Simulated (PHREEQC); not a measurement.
PHREEQC input (ion-association model, phreeqc.dat):

```
SOLUTION 1
  temp 25
  units mmol/kgw
  pH 7 charge
  P 30
  K 0.21
  Cl 0.032
  Na 0.032
END
```

Output (species under 1e-10 mol/kgw left out):

```
Initial solution 1.

-----------------------------Solution composition------------------------------

	Elements           Molality       Moles

	Cl                3.200e-05   3.200e-05
	K                 2.100e-04   2.100e-04
	Na                3.200e-05   3.200e-05
	P                 3.000e-02   3.000e-02

----------------------------Description of solution----------------------------

                                       pH  =   1.961      Charge balance
                                       pe  =   4.000
    Specific Conductance (µS/cm,  25°C)  = 4286
                        Density (g/cm³)  =   0.99874
                               Volume (L)  =   1.00422
                        Activity of water  =   0.999
                 Ionic strength (mol/kgw)  =   1.232e-02
                       Mass of water (kg)  =   1.000e+00
                 Total alkalinity (eq/kg)  =  -2.979e-02
                       Temperature (°C)  =  25.00
                  Electrical balance (eq)  =  -2.970e-11
 Percent error, 100*(Cat-|An|)/(Cat+|An|)  =  -0.00
                               Iterations  =  10
                                  Total H  = 1.111022e+02
                                  Total O  = 5.562622e+01

----------------------------Distribution of species----------------------------

                                               Log       Log       Log    mole V
   Species          Molality    Activity  Molality  Activity     Gamma  cm³/mol

   H+              1.208e-02   1.095e-02    -1.918    -1.961    -0.043      0.00
   H2O             5.551e+01   9.993e-01     1.744    -0.000     0.000     18.07
Cl            3.200e-05
   Cl-             3.200e-05   2.853e-05    -4.495    -4.545    -0.050     18.15
K             2.100e-04
   K+              2.100e-04   1.872e-04    -3.678    -3.728    -0.050      9.08
Na            3.200e-05
   Na+             3.200e-05   2.863e-05    -4.495    -4.543    -0.048     -1.36
P             3.000e-02
   H3PO4           1.771e-02   1.776e-02    -1.752    -1.750     0.001     47.41
   H2PO4-          1.229e-02   1.102e-02    -1.911    -1.958    -0.047     33.30
   HPO4-2          9.712e-08   6.249e-08    -7.013    -7.204    -0.192      7.01

------------------------------Saturation indices-------------------------------

  Phase               SI** log IAP   log K(298 K,   1 atm)

  H2(g)           -11.97    -15.07   -3.10  H2
  H2O(g)           -1.50     -0.00    1.50  H2O
  Halite          -10.66     -9.09    1.57  NaCl
  O2(g)           -59.35    -62.24   -2.89  O2
  Sylvite          -9.17     -8.27    0.90  KCl

**For a gas, SI = log10(fugacity). Fugacity = pressure * phi / 1 atm.
  For ideal gases, phi = 1.
```

No solid was allowed to form. Rows of some solids may be left out of the saturation table. The pe isn't typed and stays at its default of 4, so the indices of metals, sulfur and redox gases mean little.
